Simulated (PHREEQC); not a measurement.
Part of a PHREEQC output (ion-association model, phreeqc.dat) (species under 1e-09 mol/kgw left out):

```
Initial solution 1.

-----------------------------Solution composition------------------------------

	Elements           Molality       Moles

	Cl                1.600e-02   1.600e-02
	Mg                1.600e-01   1.600e-01
	Na                3.200e-01   3.200e-01
	S(6)              3.200e-01   3.200e-01
	Sr                8.000e-03   8.000e-03

----------------------------Description of solution----------------------------

                                       pH  =   6.870      Charge balance
                                       pe  =   4.000
    Specific Conductance (µS/cm,  25°C)  = 26696
                        Density (g/cm³)  =   1.03656
                               Volume (L)  =   1.00646
                        Activity of water  =   0.989
                 Ionic strength (mol/kgw)  =   6.204e-01
                       Mass of water (kg)  =   1.000e+00
                 Total alkalinity (eq/kg)  =  -5.807e-17
                       Temperature (°C)  =  25.00
                  Electrical balance (eq)  =  -2.483e-14
 Percent error, 100*(Cat-|An|)/(Cat+|An|)  =  -0.00
                               Iterations  =   8
                                  Total H  = 1.110124e+02
                                  Total O  = 5.678622e+01

----------------------------Distribution of species----------------------------

                                               Log       Log       Log    mole V
   Species          Molality    Activity  Molality  Activity     Gamma  cm³/mol

   H+              1.782e-07   1.350e-07    -6.749    -6.870    -0.121      0.00
   OH-             1.204e-07   7.412e-08    -6.919    -7.130    -0.211     -2.72
   H2O             5.551e+01   9.886e-01     1.744    -0.005     0.000     18.07
Cl            1.600e-02
   Cl-             1.600e-02   1.017e-02    -1.796    -1.992    -0.197     18.76
Mg            1.600e-01
   MgSO4           1.036e-01   1.196e-01    -0.984    -0.922     0.062      5.84
   Mg+2            5.636e-02   1.629e-02    -1.249    -1.788    -0.539    -20.46
   MgOH+           6.114e-07   4.331e-07    -6.214    -6.363    -0.150     (0)
Na            3.200e-01
   Na+             2.746e-01   1.968e-01    -0.561    -0.706    -0.145     -0.54
   NaSO4-          4.544e-02   3.089e-02    -1.343    -1.510    -0.168     20.87
S(6)          3.200e-01
   SO4-2           1.664e-01   3.131e-02    -0.779    -1.504    -0.725     17.37
   MgSO4           1.036e-01   1.196e-01    -0.984    -0.922     0.062      5.84
   NaSO4-          4.544e-02   3.089e-02    -1.343    -1.510    -0.168     20.87
   SrSO4           4.541e-03   5.238e-03    -2.343    -2.281     0.062     24.24
   HSO4-           5.541e-07   4.110e-07    -6.256    -6.386    -0.130     40.94
Sr            8.000e-03
   SrSO4           4.541e-03   5.238e-03    -2.343    -2.281     0.062     24.24
   Sr+2            3.459e-03   8.579e-04    -2.461    -3.067    -0.606    -16.57

------------------------------Saturation indices-------------------------------

  Phase               SI** log IAP   log K(298 K,   1 atm)

  Celestite         2.09     -4.57   -6.66  SrSO4
  H2(g)           -21.79    -24.89   -3.10  H2
  H2O(g)           -1.51     -0.00    1.50  H2O
  Halite           -4.27     -2.70    1.57  NaCl
  O2(g)           -39.72    -42.61   -2.89  O2

**For a gas, SI = log10(fugacity). Fugacity = pressure * phi / 1 atm.
  For ideal gases, phi = 1.
```

Problem. What share of the Na does its main species hold, and what mean charge does dissolved Na carry?

Solution. Na+ holds 86 % of the Na; over all its species the charge per Na is 0.72.

Precipitation was switched off in this run. The solution is supersaturated, for example in Celestite, so a real one may precipitate; this is no full list. Rows of some solids may be left out of the saturation table. The pe isn't typed and stays at its default of 4, so the indices of metals, sulfur and redox gases mean little.
